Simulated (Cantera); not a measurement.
Thermodynamics of silicon etching in halogen gases, feed Si + HBr + H2

Feed: 1 mol Si, 2.4 mol HBr, 0.55 mol H2, at 0.00133 bar.

Method: chemical equilibrium by Gibbs-energy minimisation in Cantera with the NASA 1993 tables (ideal gas, pure condensed phases). Candidate condensed phases: Br2, Si; 19 gas species. The tables' values for SiBr3, SiBr are old estimates; treat these amounts as uncertain. Kinetics and transport are ignored.

| T (°C) | x H2 | x SiBr2 | x HBr | x SiBr4 | x Br | x SiBr3 | x SiHBr3 | n Si(s) |
|---|---|---|---|---|---|---|---|---|
| 877 | 0.533 | 0.144 | 0.226 | 0.0825 | 0.000356 | 0.0115 | 0.00235 | 0.348 |
| 927 | 0.499 | 0.199 | 0.246 | 0.0429 | 0.000778 | 0.0112 | 0.00143 | 0.285 |
| 977 | 0.480 | 0.237 | 0.253 | 0.0186 | 0.00151 | 0.00915 | 0.000763 | 0.234 |
| 1027 | 0.473 | 0.258 | 0.252 | 0.00739 | 0.00267 | 0.00677 | 0.000386 | 0.204 |
| 1077 | 0.471 | 0.269 | 0.248 | 0.00292 | 0.00445 | 0.00485 | 0.000195 | 0.187 |
| 1127 | 0.471 | 0.274 | 0.243 | 0.00120 | 0.00710 | 0.00347 | 0.000102 | 0.177 |
| 1177 | 0.472 | 0.276 | 0.237 | 0.000513 | 0.0109 | 0.00251 | 5.47e-5 | 0.173 |
| 1227 | 0.473 | 0.277 | 0.231 | 0.000230 | 0.0163 | 0.00183 | 3.04e-5 | 0.171 |
| 1277 | 0.473 | 0.275 | 0.225 | 0.000107 | 0.0237 | 0.00136 | 1.74e-5 | 0.173 |
| 1327 | 0.473 | 0.271 | 0.219 | 5.18e-5 | 0.0334 | 0.00101 | 1.02e-5 | 0.179 |
x: gas mole fraction; n: condensed amount in mol.

From 877 °C to 1327 °C the condensed part is Si(s). The main Si-bearing gas is SiBr2 throughout. The share of Si in condensed phases is highest at 877 °C (34.8 %) and lowest at 1227 °C (17.1 %).
